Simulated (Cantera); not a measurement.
A closed system holds: 1 mol acetone, 1.2 mol NH3, at 2550 °C and 0.700 bar.

Cantera equilibrium calculation (NASA polynomials, part measured and part estimated; ideal gas, pure solids and liquids). Candidate condensed phases: C, C6H6, C7H8, C8H18, H2O; 136 gas species. The feed counts by its element totals alone. Rates play no part.

Base state: H2 0.634, CO 0.150, H 0.0844, N2 0.0716, HCN 0.0308, C2H2 (acetylene) 0.0228, HNC 0.00501, C2H 0.000398 (mole fractions); condensed: C(graphite).

### Question
What changes in the equilibrium state with this change: pressure from 0.700 bar to 0.100 bar?

### Answer
| species | before | after |
|---|---|---|
| H2 | 0.634 | 0.534 |
| H | 0.0844 | 0.205 |
| CO | 0.150 | 0.140 |
| C2H2 (acetylene) | 0.0228 | 0.0192 |
| HCN | 0.0308 | 0.0274 |
| N2 | 0.0716 | 0.0676 |
| CH4 | 2.68e-5 | 2.71e-6 |
| C3 | 5.97e-5 | 0.000418 |
| C2 | 5.86e-6 | 4.10e-5 |
| C | 1.21e-5 | 8.46e-5 |
| CH3 | 5.93e-5 | 1.73e-5 |
| C(graphite), mol | 1.43 | 1.46 |
